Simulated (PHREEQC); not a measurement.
Consider water at 25 °C with 160 mmol/kgw (NH4)2HPO4. It is in equilibrium with CO2 at log p = -1 (atm). Otherwise closed; pH follows from the charge balance.

The numbers come from PHREEQC with the ion-association model, wateq4f.dat.

Each row changes one thing in this solution. No solid was allowed to form.

```csv
case,pH,ionic strength (mol/kgw),HCO3- (mol/kgw),CO2 (mol/kgw),NH3 (mol/kgw),CO3-2 (mol/kgw)
as made,7.22,0.440,0.0357,0.00308,0.00220,8.14e-5
(NH4)2HPO4 from 0.16 to 0.176 mol/kgw,7.24,0.486,0.0372,0.00304,0.00251,?
temperature from 25 to 90 °C,6.93,0.394,0.00600,0.00104,0.0399,1.22e-5
(NH4)2HPO4 from 0.16 to 0.032 mol/kgw,6.92,0.0799,0.0156,0.00334,0.000238,?
(NH4)2HPO4 replaced by NH4F at the same molality,5.56,0.160,0.000724,0.00328,2.52e-5,2.83e-8
diluted 10-fold with water,6.75,0.0378,0.0100,0.00337,8.50e-5,4.36e-6
diluted 2-fold with water,7.10,0.212,0.0257,0.00324,0.000855,3.73e-5
0.011 mol/kgw NH4HS added,7.23,0.452,0.0369,0.00307,0.00235,8.74e-5
0.013 mol/kgw RbCl added,7.22,0.453,?,0.00307,0.00219,8.14e-5
```

**Question.** What belongs in the gaps?

**Answer.** 
- (NH4)2HPO4 from 0.16 to 0.176 mol/kgw, CO3-2 (mol/kgw): 9.00e-5
- (NH4)2HPO4 from 0.16 to 0.032 mol/kgw, CO3-2 (mol/kgw): 1.17e-5
- 0.013 mol/kgw RbCl added, HCO3- (mol/kgw): 0.0356

Carbamate, which ammonia and carbonate form, is missing from the database. H3PO4, which wateq4f.dat lacks, is added to it with the constant of phreeqc.dat. Constants without temperature data keep their 25 °C values here. The polysulfide entries of wateq4f.dat were taken out for this run.
